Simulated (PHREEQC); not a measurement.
PHREEQC input (ion-association model, phreeqc.dat):

```
SOLUTION 1
  temp 47
  units mmol/kgw
  pH 7 charge
  F 0.464
  Si 0.044
  N(-3) 0.088
  S(6) 0.054
END
```

Output (species under 1e-08 mol/kgw left out):

```
Initial solution 1.

-----------------------------Solution composition------------------------------

	Elements           Molality       Moles

	F                 4.640e-04   4.640e-04
	N(-3)             8.800e-05   8.800e-05
	S(6)              5.400e-05   5.400e-05
	Si                4.400e-05   4.400e-05

----------------------------Description of solution----------------------------

                                       pH  =   3.534      Charge balance
                                       pe  =   4.000
    Specific Conductance (µS/cm,  47°C)  = 205
                        Density (g/cm³)  =   0.98937
                               Volume (L)  =   1.01076
                        Activity of water  =   1.000
                 Ionic strength (mol/kgw)  =   4.391e-04
                       Mass of water (kg)  =   1.000e+00
                 Total alkalinity (eq/kg)  =  -4.840e-04
                       Temperature (°C)  =  47.00
                  Electrical balance (eq)  =   2.222e-12
 Percent error, 100*(Cat-|An|)/(Cat+|An|)  =   0.00
                               Iterations  =   7
                                  Total H  = 1.110134e+02
                                  Total O  = 5.550661e+01

----------------------------Distribution of species----------------------------

                                               Log       Log       Log    mole V
   Species          Molality    Activity  Molality  Activity     Gamma  cm³/mol

   H+              2.995e-04   2.924e-04    -3.524    -3.534    -0.010      0.00
   H2O             5.551e+01   1.000e+00     1.744    -0.000     0.000     18.21
F             4.640e-04
   F-              2.816e-04   2.746e-04    -3.550    -3.561    -0.011     -1.46
   HF              1.820e-04   1.820e-04    -3.740    -3.740     0.000     13.26
   HF2-            2.205e-07   2.151e-07    -6.657    -6.667    -0.011     22.59
N(-3)         8.800e-05
   NH4+            8.795e-05   8.576e-05    -4.056    -4.067    -0.011     18.27
   NH4SO4-         5.299e-08   5.168e-08    -7.276    -7.287    -0.011     42.62
S(6)          5.400e-05
   SO4-2           5.166e-05   4.678e-05    -4.287    -4.330    -0.043     15.96
   HSO4-           2.291e-06   2.234e-06    -5.640    -5.651    -0.011     41.19
   NH4SO4-         5.299e-08   5.168e-08    -7.276    -7.287    -0.011     42.62
Si            4.400e-05
   H4SiO4          4.400e-05   4.400e-05    -4.357    -4.357     0.000     50.65

------------------------------Saturation indices-------------------------------

  Phase               SI** log IAP   log K(320 K,   1 atm)

  Chalcedony       -1.04     -4.36   -3.31  SiO2
  H2(g)           -15.17    -18.31   -3.13  H2
  H2O(g)           -0.98     -0.00    0.98  H2O
  NH3(g)          -10.53     -9.15    1.38  NH3
  O2(g)           -46.14    -49.15   -3.02  O2
  Quartz           -0.68     -4.36   -3.68  SiO2
  SiO2(a)          -1.81     -4.36   -2.54  SiO2

**For a gas, SI = log10(fugacity). Fugacity = pressure * phi / 1 atm.
  For ideal gases, phi = 1.
```

This is a speciation only: nothing precipitates in the calculation. Away from 25 °C the constants follow the database's enthalpies or fits; those with neither stay at their 25 °C values. SiF6-2 is the database's only silicon fluoride. Rows of some solids may be left out of the saturation table. The pe isn't typed and stays at its default of 4, so the indices of metals, sulfur and redox gases mean little. Solids whose constants lack an enthalpy keep their 25 °C log K in the table.
